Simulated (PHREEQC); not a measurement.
PHREEQC input (ion-association model, phreeqc.dat):

```
SOLUTION 1
  temp 70
  units mol/kgw
  pH 7 charge
  S(6) 0.133
  Cu(2) 0.07
  B 0.00051
  F 0.00204
  Na 0.126
END
```

Output (species under 1e-10 mol/kgw left out):

```
Initial solution 1.

-----------------------------Solution composition------------------------------

	Elements           Molality       Moles

	B                 5.100e-04   5.100e-04
	Cu(2)             7.000e-02   7.000e-02
	F                 2.040e-03   2.040e-03
	Na                1.260e-01   1.260e-01
	S(6)              1.330e-01   1.330e-01

----------------------------Description of solution----------------------------

                                       pH  =   3.755      Charge balance
                                       pe  =   4.000
    Specific Conductance (µS/cm,  70°C)  = 29965
                        Density (g/cm³)  =   0.99591
                               Volume (L)  =   1.02438
                        Activity of water  =   0.995
                 Ionic strength (mol/kgw)  =   2.875e-01
                       Mass of water (kg)  =   1.000e+00
                 Total alkalinity (eq/kg)  =  -2.040e-03
                       Temperature (°C)  =  70.00
                  Electrical balance (eq)  =  -8.899e-12
 Percent error, 100*(Cat-|An|)/(Cat+|An|)  =  -0.00
                               Iterations  =   8
                                  Total H  = 1.110161e+02
                                  Total O  = 5.603978e+01

----------------------------Distribution of species----------------------------

                                               Log       Log       Log    mole V
   Species          Molality    Activity  Molality  Activity     Gamma  cm³/mol

   H+              2.285e-04   1.757e-04    -3.641    -3.755    -0.114      0.00
   OH-             1.396e-09   9.153e-10    -8.855    -9.038    -0.183     -3.20
   H2O             5.551e+01   9.952e-01     1.744    -0.002     0.000     18.43
B             5.100e-04
   H3BO3           5.035e-04   5.380e-04    -3.298    -3.269     0.029     41.43
   BF2(OH)2-       5.458e-06   3.894e-06    -5.263    -5.410    -0.147     (0)
   BF3OH-          4.234e-07   3.021e-07    -6.373    -6.520    -0.147     (0)
   BF(OH)3-        3.706e-07   2.644e-07    -6.431    -6.578    -0.147     (0)
   BF4-            2.371e-07   1.691e-07    -6.625    -6.772    -0.147     (0)
   H2BO3-          5.042e-09   3.597e-09    -8.297    -8.444    -0.147     (0)
Cu(2)         7.000e-02
   CuSO4           3.829e-02   4.091e-02    -1.417    -1.388     0.029     16.49
   Cu+2            3.142e-02   8.361e-03    -1.503    -2.078    -0.575    -26.40
   CuF+            2.502e-04   1.785e-04    -3.602    -3.748    -0.147     (0)
   Cu2(OH)2+2      1.839e-05   4.763e-06    -4.735    -5.322    -0.587     (0)
   CuOH+           7.068e-07   4.737e-07    -6.151    -6.325    -0.174     (0)
   Cu(OH)2         5.247e-09   5.607e-09    -8.280    -8.251     0.029     (0)
F             2.040e-03
   F-              1.251e-03   8.197e-04    -2.903    -3.086    -0.183     -1.45
   HF              4.852e-04   5.184e-04    -3.314    -3.285     0.029     13.74
   CuF+            2.502e-04   1.785e-04    -3.602    -3.748    -0.147     (0)
   NaF             3.530e-05   3.772e-05    -4.452    -4.423     0.029      8.31
   BF2(OH)2-       5.458e-06   3.894e-06    -5.263    -5.410    -0.147     (0)
   HF2-            2.606e-06   1.859e-06    -5.584    -5.731    -0.147     23.22
   BF3OH-          4.234e-07   3.021e-07    -6.373    -6.520    -0.147     (0)
   BF(OH)3-        3.706e-07   2.644e-07    -6.431    -6.578    -0.147     (0)
   BF4-            2.371e-07   1.691e-07    -6.625    -6.772    -0.147     (0)
Na            1.260e-01
   Na+             1.126e-01   7.996e-02    -0.948    -1.097    -0.149      0.50
   NaSO4-          1.332e-02   9.395e-03    -1.876    -2.027    -0.152     15.77
   NaF             3.530e-05   3.772e-05    -4.452    -4.423     0.029      8.31
S(6)          1.330e-01
   SO4-2           8.003e-02   1.830e-02    -1.097    -1.738    -0.641     18.56
   CuSO4           3.829e-02   4.091e-02    -1.417    -1.388     0.029     16.49
   NaSO4-          1.332e-02   9.395e-03    -1.876    -2.027    -0.152     15.77
   HSO4-           1.354e-03   9.661e-04    -2.868    -3.015    -0.147     42.06

------------------------------Saturation indices-------------------------------

  Phase               SI** log IAP   log K(343 K,   1 atm)

  H2(g)           -15.69    -18.83   -3.14  H2
  H2O(g)           -0.52     -0.00    0.51  H2O
  O2(g)           -39.02    -42.11   -3.09  O2

**For a gas, SI = log10(fugacity). Fugacity = pressure * phi / 1 atm.
  For ideal gases, phi = 1.
```

This is a speciation only: nothing precipitates in the calculation. Species that the database lacks are ignored. Away from 25 °C the constants follow the database's enthalpies or fits; those with neither stay at their 25 °C values. Real BF4- forms and hydrolyses slowly; the run takes it at equilibrium. Rows of some solids may be left out of the saturation table. The pe isn't typed and stays at its default of 4, so the indices of metals, sulfur and redox gases mean little. Solids whose constants lack an enthalpy keep their 25 °C log K in the table.
